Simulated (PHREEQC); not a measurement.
PHREEQC input (ion-association model, wateq4f.dat):

```
SOLUTION_MASTER_SPECIES
  Tma  Tma+  0  Tma  74.145  # tetramethylammonium, taken as a free cation
SOLUTION_SPECIES
  Tma+ = Tma+
    -log_k 0
    -gamma 4.0 0
  PO4-3 + 3H+ = H3PO4  # constants of phreeqc.dat
    -log_k 21.721
    -delta_h -10.1 kJ
SOLUTION 1
  temp 25
  units mol/kgw
  pH 7 charge
  F 0.212
  Tma 0.16
  Si 2.3e-06
  P 0.016
END
```

Output (species under 1e-10 mol/kgw left out):

```
Initial solution 1.

-----------------------------Solution composition------------------------------

	Elements           Molality       Moles

	F                 2.120e-01   2.120e-01
	P                 1.600e-02   1.600e-02
	Si                2.300e-06   2.300e-06
	Tma               1.600e-01   1.600e-01

----------------------------Description of solution----------------------------

                                       pH  =   3.524      Charge balance
                                       pe  =   4.000
                        Activity of water  =   0.994
                 Ionic strength (mol/kgw)  =   1.604e-01
                       Mass of water (kg)  =   1.000e+00
                 Total alkalinity (eq/kg)  =  -6.800e-02
                       Temperature (°C)  =  25.00
                  Electrical balance (eq)  =  -2.776e-17
 Percent error, 100*(Cat-|An|)/(Cat+|An|)  =  -0.00
                               Iterations  =  20
                                  Total H  = 1.111124e+02
                                  Total O  = 5.557022e+01

----------------------------Distribution of species----------------------------

                                               Log       Log       Log    mole V
   Species          Molality    Activity  Molality  Activity     Gamma  cm³/mol

   H+              3.708e-04   2.990e-04    -3.431    -3.524    -0.094      0.00
   H2O             5.551e+01   9.938e-01     1.744    -0.003     0.000     18.07
F             2.120e-01
   F-              1.253e-01   9.079e-02    -0.902    -1.042    -0.140     (0)
   HF              3.923e-02   4.071e-02    -1.406    -1.390     0.016     (0)
   HF2-            1.957e-02   1.418e-02    -1.708    -1.848    -0.140     (0)
   H2F2            4.162e-03   4.319e-03    -2.381    -2.365     0.016     (0)
   SiF6-2          2.300e-06   7.394e-07    -5.638    -6.131    -0.493     (0)
P             1.600e-02
   H2PO4-          1.549e-02   1.177e-02    -1.810    -1.929    -0.119     (0)
   H3PO4           4.992e-04   5.180e-04    -3.302    -3.286     0.016     (0)
   HPO4-2          7.602e-06   2.444e-06    -5.119    -5.612    -0.493     (0)
Si            2.300e-06
   SiF6-2          2.300e-06   7.394e-07    -5.638    -6.131    -0.493     (0)
Tma           1.600e-01
   Tma+            1.600e-01   1.176e-01    -0.796    -0.930    -0.134     (0)

------------------------------Saturation indices-------------------------------

  Phase               SI** log IAP   log K(298 K,   1 atm)

  Chalcedony      -12.42    -15.97   -3.55  SiO2
  Cristobalite    -12.38    -15.97   -3.59  SiO2
  H2(g)           -15.05    -18.20   -3.15  H2
  H2O(g)           -1.51     -0.00    1.51  H2O
  O2(g)           -53.10    -55.99   -2.89  O2
  Quartz          -11.99    -15.97   -3.98  SiO2
  Silicagel       -12.95    -15.97   -3.02  SiO2
  SiO2(a)         -13.26    -15.97   -2.71  SiO2

**For a gas, SI = log10(fugacity). Fugacity = pressure * phi / 1 atm.
  For ideal gases, phi = 1.
```

This is a speciation only: nothing precipitates in the calculation. (CH3)4N+ isn't in the database: it is added as a free cation with an ion size of 4 Å. H3PO4, which wateq4f.dat lacks, is added to it with the constant of phreeqc.dat. SiF6-2 is the database's only silicon fluoride. Rows of some solids may be left out of the saturation table. The pe isn't typed and stays at its default of 4, so the indices of metals, sulfur and redox gases mean little.
